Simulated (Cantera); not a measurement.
Standard-state values (1 bar) from the NASA 1993 polynomials, evaluated with Cantera. Values are per mole of reaction as written; species without (g) are pure solids or liquids, kept so even where they would boil at 1 bar.

6 NO(g) + 2 B = 3 N2O(g) + B2O3(g), with ΔH° = -1138.8 kJ and ΔS° = -332.4 J/K at 300 K.

Problem. How far is the shortcut ΔG° ≈ ΔH°(300 K) − T·ΔS°(300 K) from the full temperature-dependent value at 1575, 1725, 1875, 2025, 2175, 2325 K?

Solution. 
| T (K) | shortcut (kJ) | full (kJ) | difference (kJ) | difference in log10 K |
|---|---|---|---|---|
| 1575 | -615.2 | -612.1 | -3.1 | 0.10 |
| 1725 | -565.4 | -562.5 | -2.9 | 0.09 |
| 1875 | -515.5 | -513.0 | -2.5 | 0.07 |
| 2025 | -465.6 | -463.6 | -2.0 | 0.05 |
| 2175 | -415.8 | -414.4 | -1.4 | 0.03 |
| 2325 | -365.9 | -365.2 | -0.7 | 0.02 |
The shortcut ignores the heat-capacity change of the reaction.
